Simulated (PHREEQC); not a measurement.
Model water analysis in mmol/kgw, 25 °C, pH 6.32: Na 58.3; K 0.0127; Ca 6.17; Mg 4.04; Cl 60.3; S(6) 10.4; Alkalinity (meq/kgw) 5.57e-05; Br 0.333; Ba 0.02; Li 1.71.

Valence states are taken as typed.

All values are PHREEQC results (Pitzer model, pitzer.dat), not measurements.

Each row changes one thing in this solution. No solid was allowed to form.

```csv
case,HCO3- (mol/kgw),CO2 (mol/kgw),HSO4- (mol/kgw),MgOH+ (mol/kgw),CO3-2 (mol/kgw),MgCO3 (mol/kgw),SI of Gypsum (CaSO4:2H2O),SI of Barite (BaSO4)
as made,8.00e-7,7.00e-7,1.73e-7,5.43e-9,2.07e-10,7.76e-11,-0.64,+2.15
pH from 6.32 to 6.82 at the same alkalinity,1.93e-7,5.34e-8,5.48e-8,1.72e-8,1.58e-10,5.93e-11,-0.64,+2.15
S(6) from 10.4 to 5.2 mmol/kgw,7.04e-7,6.30e-7,8.76e-8,5.69e-9,1.80e-10,7.45e-11,-0.89,+1.88
Br from 0.333 to 0.999 mmol/kgw,8.00e-7,6.99e-7,1.73e-7,5.44e-9,2.08e-10,7.76e-11,-0.64,+2.15
```

Complexes and solids missing from the database can't appear. Some of these states are supersaturated (in Barite, for instance).
